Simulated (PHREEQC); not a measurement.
0.11 mol of Pyrite (FeS2) reacts with 1 kg of water holding 0.00026 mol/kgw H2SO4 and 0.025 mol/kgw CaCl2 at 25 °C by the database's rate law, with log area 1.4 (m² per mol), exponents 0.67, 0.5 (O2) and -0.11 (H+). Oxygen is held at 0.21 atm. The system is closed to CO2. Solids allowed: Anhydrite, Goethite. Others were left out.

Computed with PHREEQC (ion-association model, phreeqc.dat).

```csv
time (s),pH,dissolved Fe (mol/kgw),dissolved S (mol/kgw),Goethite (mol)
40000,3.28,6.89e-10,0.000313,2.63e-5
100000,3.19,1.08e-9,[?],[?]
252000,3.02,2.55e-9,0.000579,0.000159
634000,[?],1.02e-8,0.00103,0.000384
1590000,2.48,7.02e-8,0.00207,0.000907
2520000,2.32,2.19e-7,0.00304,0.00139
6340000,[?],2.67e-6,0.00671,[?]
1.59e7,1.70,3.56e-5,0.0150,0.00735
4.00e7,1.41,0.000437,0.0336,0.0162
```

Question: Some entries are withheld; supply them.

Answer: 
- 100000, dissolved S (mol/kgw): 0.000390
- 100000, Goethite (mol): 6.49e-5
- 634000, pH: 2.78
- 6340000, pH: 2.01
- 6340000, Goethite (mol): 0.00322
